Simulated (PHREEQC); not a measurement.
Part of a PHREEQC output (ion-association model with the Debye-Hückel limiting law, wateq4f.dat) (species under 1e-09 mol/kgw left out):

```
Initial solution 1.

-----------------------------Solution composition------------------------------

	Elements           Molality       Moles

	Ba                8.400e-02   8.400e-02
	Cl                1.868e+00   1.868e+00
	Na                1.722e+00   1.722e+00
	S(6)              1.100e-02   1.100e-02

----------------------------Description of solution----------------------------

                                       pH  =   7.014      Charge balance
                                       pe  =   4.000
                        Activity of water  =   0.937
                 Ionic strength (mol/kgw)  =   1.985e+00
                       Mass of water (kg)  =   1.000e+00
                 Total alkalinity (eq/kg)  =  -2.264e-16
                       Temperature (°C)  =  25.00
                  Electrical balance (eq)  =   2.813e-12
 Percent error, 100*(Cat-|An|)/(Cat+|An|)  =   0.00
                               Iterations  =   4
                                  Total H  = 1.110124e+02
                                  Total O  = 5.555022e+01

----------------------------Distribution of species----------------------------

                                               Log       Log       Log    mole V
   Species          Molality    Activity  Molality  Activity     Gamma  cm³/mol

   OH-             5.069e-07   9.692e-08    -6.295    -7.014    -0.719     (0)
   H+              5.064e-07   9.682e-08    -6.296    -7.014    -0.719      0.00
   H2O             5.551e+01   9.374e-01     1.744    -0.028     0.000     18.07
Ba            8.400e-02
   Ba+2            8.400e-02   1.122e-04    -1.076    -3.950    -2.874     (0)
   BaSO4           8.174e-07   8.174e-07    -6.088    -6.088     0.000     (0)
Cl            1.868e+00
   Cl-             1.868e+00   3.571e-01     0.271    -0.447    -0.719     (0)
Na            1.722e+00
   Na+             1.722e+00   3.292e-01     0.236    -0.483    -0.719     (0)
   NaSO4-          1.254e-04   2.397e-05    -3.902    -4.620    -0.719     (0)
S(6)          1.100e-02
   SO4-2           1.087e-02   1.453e-05    -1.964    -4.838    -2.874     (0)
   NaSO4-          1.254e-04   2.397e-05    -3.902    -4.620    -0.719     (0)
   BaSO4           8.174e-07   8.174e-07    -6.088    -6.088     0.000     (0)

------------------------------Saturation indices-------------------------------

  Phase               SI** log IAP   log K(298 K,   1 atm)

  Barite            1.18     -8.79   -9.97  BaSO4
  H2(g)           -22.03    -25.18   -3.15  H2
  H2O(g)           -1.54     -0.03    1.51  H2O
  Halite           -2.51     -0.93    1.58  NaCl
  Mirabilite       -4.97     -6.08   -1.11  Na2SO4:10H2O
  O2(g)           -39.19    -42.08   -2.89  O2
  Thenardite       -5.62     -5.80   -0.18  Na2SO4

**For a gas, SI = log10(fugacity). Fugacity = pressure * phi / 1 atm.
  For ideal gases, phi = 1.
```

What share of the S does its main species hold, and what mean charge does dissolved S carry?

SO4-2 holds 99 % of the S; over all its species the charge per S is -1.99.

This is a speciation only: nothing precipitates in the calculation. Examples of supersaturated solids here: Barite. Others may be too. Caution: at this ionic strength the ion-association model is outside its range; a Pitzer model would be the better tool where its parameters exist. Complexes and solids missing from the database can't appear. Rows of some solids may be left out of the saturation table. The pe isn't typed and stays at its default of 4, so the indices of metals, sulfur and redox gases mean little.
